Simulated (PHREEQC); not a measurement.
Synthetic water in mg/L, 25 °C, pH 6.4, pe 8.3:

```json
[
 {"constituent": "Na", "mg/L": "2440"},
 {"constituent": "K", "mg/L": "68.2"},
 {"constituent": "Ca", "mg/L": "469"},
 {"constituent": "Mg", "mg/L": "406"},
 {"constituent": "Cl", "mg/L": "5750"},
 {"constituent": "S(6) as SO4", "mg/L": "343"},
 {"constituent": "Alkalinity as HCO3", "mg/L": "9.51"},
 {"constituent": "Br", "mg/L": "3.75"},
 {"constituent": "Ba", "mg/L": "2.75"},
 {"constituent": "Si as SiO2", "mg/L": "90.1"}
]
```

Valence states are taken as typed.

The numbers come from PHREEQC with the ion-association model, phreeqc.dat.

Problem. Give the saturation index SI = log(IAP/K) of Barite (BaSO4), Gypsum (CaSO4:2H2O), Chalcedony (SiO2), before anything precipitates. Which could form?

Solution. Barite +1.37; Gypsum -1.06; Chalcedony +0.76. Supersaturated: Barite, Chalcedony. (pH 6.40.)
